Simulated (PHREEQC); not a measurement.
Solution (20 °C): 3.7e-07 mol/kgw Ca(HCO3)2, 0.00067 mol/kgw Na2CO3 and 0.0048 mol/kgw MgSO4. Closed to the air; pH follows from the charge balance.

Equilibrium calculation in PHREEQC: ion-association model, wateq4f.dat.

* **pH**: 10.21
* **ionic strength**: 0.0157 mol/kgw
* **total alkalinity**: 1.34 meq/kg

```tsv
species	molality	activity	log γ
SO4-2	0.00376	0.00232	-0.211
Mg+2	0.00344	0.00215	-0.204
Na+	0.00132	0.00117	-0.053
MgSO4	0.00102	0.00103	0.002
MgCO3	0.000244	0.000245	0.002
HCO3-	0.000211	0.000188	-0.052
CO3-2	0.000208	0.000129	-0.208
OH-	0.000126	0.000111	-0.055
MgOH+	9.03e-5	8.05e-5	-0.050
NaSO4-	1.48e-5	1.31e-5	-0.052
MgHCO3+	5.25e-6	4.63e-6	-0.054
NaCO3-	2.45e-6	2.17e-6	-0.052
Ca+2	2.65e-7	1.64e-7	-0.208
NaHCO3	1.23e-7	1.23e-7	0.002
```

Precipitation was switched off in this run. The solution is supersaturated, for example in Brucite, Magnesite (slow to form), so a real one may precipitate; this is no full list. Species that the database lacks are ignored.
